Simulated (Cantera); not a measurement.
## Reactions in the system H-N-O-V

Source: NASA polynomial tables (part measured, part estimated), evaluated in Cantera. Values are per mole of reaction as written; species without (g) are pure solids or liquids, kept so even where they would boil at 1 bar. VN, VO: taken at fixed stoichiometry.

2 V₂O₄ + 2 NH₃(g) = 3 H₂O₂(g) + 2 VN + 2 VO

```tsv
T (K)	ΔH° (kJ)	ΔS° (J/K)	ΔG° (kJ)	log10 K
300	1239.5	263.6	1160.4	-202.03
625	1214.4	195.3	1092.3	-91.29
775	1211.0	190.5	1063.4	-71.67
925	1208.0	186.9	1035.1	-58.45
1075	1205.3	184.1	1007.3	-48.94
1225	1202.8	182.0	979.9	-41.78
1375	1200.7	180.3	952.7	-36.19
1525	1198.8	179.1	925.7	-31.71
```
